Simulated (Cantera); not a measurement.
**Equilibrium for titanium nitride, carbide and oxide coatings: Ti(OiPr)4 + C3H8 + N2**

Charge: 1 mol Ti(OiPr)4, 0.069 mol C3H8, 7.3 mol N2, equilibrated at 1700 K.

Cantera equilibrium calculation (NASA polynomials, part measured and part estimated; ideal gas, pure solids and liquids). Candidate condensed phases: C, C6H6, C7H8, C8H18, H2O, Ti, TiC, TiN, TiO, TiO2, Ti2O3, Ti3O5, Ti4O7; 139 gas species. The feed counts by its element totals alone. TiN, TiC: taken at fixed stoichiometry. Condensed phases not in the tables: solid solutions among these carbides, nitrides and lower oxides. Equilibrium is a limit: real reactors are often held back by kinetics, nucleation or transport.

```tsv
P (Pa)	log p H2	log p N2	log p CO	log p H	n C(graphite)	n TiC(s)	n TiN(s)
10	-4.26	-4.55	-4.81	-5.96	7.17	1.00	0
46	-3.59	-3.88	-4.14	-5.63	7.17	1.00	0
220	-2.91	-3.20	-3.46	-5.29	7.17	1.00	0
1000	-2.25	-2.55	-2.81	-4.96	7.17	1.00	0
4600	-1.59	-1.88	-2.14	-4.63	7.17	1.00	0
22000	-0.91	-1.20	-1.46	-4.29	7.16	1.00	0
100000	-0.25	-0.57	-0.80	-3.95	8.16	0	1.00
```
log p: log10 of the partial pressure in bar; n: condensed amount in mol.

From 10.0 Pa to 0.220 bar the condensed part is C(graphite) + TiC(s). At 1.00 bar the condensed part is C(graphite) + TiN(s).
